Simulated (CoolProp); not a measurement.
A single-stage vapour-compression cycle with the fluid: evaporating at 268.15 K (dew point), condensing at 321.15 K (bubble point), superheat 8 K, subcooling 8 K, compressor efficiency 0.75, no pressure losses. The same conditions are run with several fluids, on thermodynamics alone (safety and materials aside).

The numbers come from the reference Helmholtz-energy equation of state of each fluid (isopentane: Lemmon 2006; R365MFC: Lemmon 2016; cis-2-butene: Lemmon 2005; c-C4F8 (RC318): Platzer 1990; isobutene: Lemmon 2005; R245fa: Akasaka 2015) in CoolProp. The equations of Platzer and Polt are older, rougher fits.

```json
[
 {"fluid": "isopentane", "cooling COP": "3.26", "pressure ratio": "6.99", "discharge temperature (K)": "331.0", "refrigerating effect (kJ/kg)": "279", "volumetric capacity (kJ/m³)": "246"},
 {"fluid": "R365MFC", "cooling COP": "3.22", "pressure ratio": "9.31", "discharge temperature (K)": "327.5", "refrigerating effect (kJ/kg)": "155", "volumetric capacity (kJ/m³)": "144"},
 {"fluid": "cis-2-butene", "cooling COP": "3.30", "pressure ratio": "5.89", "discharge temperature (K)": "?", "refrigerating effect (kJ/kg)": "334", "volumetric capacity (kJ/m³)": "602"},
 {"fluid": "c-C4F8 (RC318)", "cooling COP": "2.87", "pressure ratio": "5.82", "discharge temperature (K)": "321.1", "refrigerating effect (kJ/kg)": "?", "volumetric capacity (kJ/m³)": "?"},
 {"fluid": "isobutene", "cooling COP": "3.23", "pressure ratio": "5.30", "discharge temperature (K)": "340.4", "refrigerating effect (kJ/kg)": "?", "volumetric capacity (kJ/m³)": "827"},
 {"fluid": "R245fa", "cooling COP": "3.23", "pressure ratio": "7.67", "discharge temperature (K)": "?", "refrigerating effect (kJ/kg)": "155", "volumetric capacity (kJ/m³)": "390"}
]
```

### Question
Some entries are withheld; supply them.

### Answer

- cis-2-butene, discharge temperature (K): 349.8
- c-C4F8 (RC318), refrigerating effect (kJ/kg): 73.0
- c-C4F8 (RC318), volumetric capacity (kJ/m³): 700
- isobutene, refrigerating effect (kJ/kg): 297
- R245fa, discharge temperature (K): 336.5

The compression ends wet for: c-C4F8 (RC318).
